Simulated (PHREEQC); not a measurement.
PHREEQC input (ion-association model, phreeqc.dat):

```
SOLUTION 1
  temp 20
  units mol/kgw
  pH 7 charge
  Cl 0.014
  Na 0.014
END
SELECTED_OUTPUT 1
  -reset false
  -pH true
  -pe true
  -ionic_strength true
  -water true
  -totals Cl Na Si
  -molalities H+ Na+ H4SiO4 Cl- OH- O2 NaOH H3SiO4- H2SiO4-2
  -equilibrium_phases Chalcedony Halite
PRINT
  -reset false
USE solution 1
REACTION_TEMPERATURE 1
  0 6.7 13.3 20 26.7 33.3 40 46.7 53.3 60 66.7 73.3 80 86.7 93.3 100
EQUILIBRIUM_PHASES 1
  Chalcedony 0 0.5
  Halite 0 0
  O2(g) -0.68 10
END
```

Selected output (columns that matter, 16 of 16 rows; T (°C) added in front):

```
T (°C)	pH	mu	Cl	Na	Si	m_H+	m_Na+	m_H4SiO4	m_Cl-	m_OH-	Chalcedony
0	7.0378	0.014	0.014	0.014	0.00013499	1.0125e-07	0.014	0.00013491	0.014	1.4135e-08	0.49987
6.7	6.921	0.014	0.014	0.014	0.00016626	1.3259e-07	0.014	0.00016615	0.014	2.0485e-08	0.49983
13.3	6.8137	0.014	0.014	0.014	0.00020219	1.699e-07	0.014	0.00020205	0.014	2.8808e-08	0.4998
20	6.7119	0.014	0.014	0.014	0.0002444	2.15e-07	0.014	0.00024423	0.014	3.9794e-08	0.49976
26.7	6.6166	0.014	0.014	0.014	0.00029294	2.6804e-07	0.014	0.00029272	0.014	5.3797e-08	0.49971
33.3	6.5286	0.014001	0.014	0.014	0.00034746	3.2866e-07	0.014	0.0003472	0.014	7.0996e-08	0.49965
40	6.4446	0.014001	0.014	0.014	0.00041016	3.9925e-07	0.014	0.00040986	0.014	9.2366e-08	0.49959
46.7	6.3657	0.014001	0.014	0.014	0.00048083	4.7943e-07	0.014	0.00048047	0.014	1.181e-07	0.49952
53.3	6.2925	0.014001	0.014	0.014	0.00055876	5.6815e-07	0.014	0.00055834	0.014	1.481e-07	0.49944
60	6.2226	0.014001	0.014	0.014	0.00064684	6.6838e-07	0.014	0.00064635	0.014	1.8359e-07	0.49935
66.7	6.1567	0.014001	0.014	0.014	0.0007445	7.79e-07	0.014	0.00074394	0.014	2.244e-07	0.49926
73.3	6.0956	0.014001	0.014	0.014	0.00085056	8.9815e-07	0.014	0.00084994	0.014	2.6996e-07	0.49915
80	6.0371	0.014002	0.014	0.014	0.00096876	1.0293e-06	0.014	0.00096805	0.014	3.2171e-07	0.49903
86.7	5.9821	0.014002	0.014001	0.014001	0.001098	1.1705e-06	0.014001	0.0010973	0.014001	3.7894e-07	0.4989
93.3	5.931	0.014002	0.014001	0.014001	0.0012367	1.3189e-06	0.014001	0.0012358	0.014001	4.4051e-07	0.49876
100	5.8822	0.014002	0.014001	0.014001	0.0013894	1.4785e-06	0.014001	0.0013884	0.014001	5.0801e-07	0.49861
```

Constants without temperature data keep their 25 °C values here.
